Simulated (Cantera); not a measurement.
An adiabatic, constant-pressure homogeneous reactor starts with 13.9 % C2H4, 18.1 % O2, 68.1 % N2, equivalence ratio 2.3, at 1325 K and 0.474 atm.

Computed with Cantera and GRI-Mech 3.0 (53 species, 325 reactions). GRI-Mech 3.0 was tuned for natural gas; its chemistry of ethylene as a main component is partial and can be far from experiment.

Task: Predict: time of steepest temperature rise; temperature at 0.100 s; equilibrium temperature; x(O2) at 0.100 s; x(N2O) at 0.100 s; x(O) at 0.100 s.

Result: 
```
Item                                                                Result
---------------------------------  ---------------------------------------
time of steepest temperature rise                                 0.136 ms
temperature at 0.100 s                                              2503 K
equilibrium temperature                                             2503 K
x(O2) at 0.100 s                   8.69e-6 (gas-phase equilibrium 8.69e-6)
x(N2O) at 0.100 s                  3.98e-9 (gas-phase equilibrium 3.98e-9)
x(O) at 0.100 s                    6.29e-5 (gas-phase equilibrium 6.29e-5)
```
